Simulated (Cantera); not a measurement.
Feed: 1 mol CF4, 2.6 mol H2, equilibrated at 3300 °C and 0.590 bar.

Equilibrium computed with Cantera from the NASA thermochemical tables; the gas is ideal and each condensed phase is pure. Candidate condensed phases: C, C6H6, C7H8, C8H18; 95 gas species. Rates play no part.

Base state: HF 0.663, H 0.177, F 0.0455, H2 0.0381, C3 0.0372, CF 0.0106, C2H 0.00853, C 0.00626 (mole fractions); condensed: gas only.

**Question.** What changes in the equilibrium state with this change: CF4 replaced by CHF3?

**Answer.** 
```json
[
 {"species": "HF", "before": "0.663", "after": "0.490"},
 {"species": "H", "before": "0.177", "after": "0.304"},
 {"species": "H2", "before": "0.0381", "after": "0.113"},
 {"species": "C2H2 (acetylene)", "before": "0.00544", "after": "0.0138"},
 {"species": "CF", "before": "0.0106", "after": "0.00422"},
 {"species": "F", "before": "0.0455", "after": "0.0195"},
 {"species": "C2H", "before": "0.00853", "after": "0.0126"},
 {"species": "C3", "before": "0.0372", "after": "0.0294"},
 {"species": "CF2", "before": "0.000514", "after": "8.76e-5"},
 {"species": "CH2", "before": "2.26e-5", "after": "6.18e-5"},
 {"species": "C2H2 (vinylidene)", "before": "5.14e-5", "after": "0.000130"},
 {"species": "C4H2", "before": "0.000323", "after": "0.000701"}
]
```
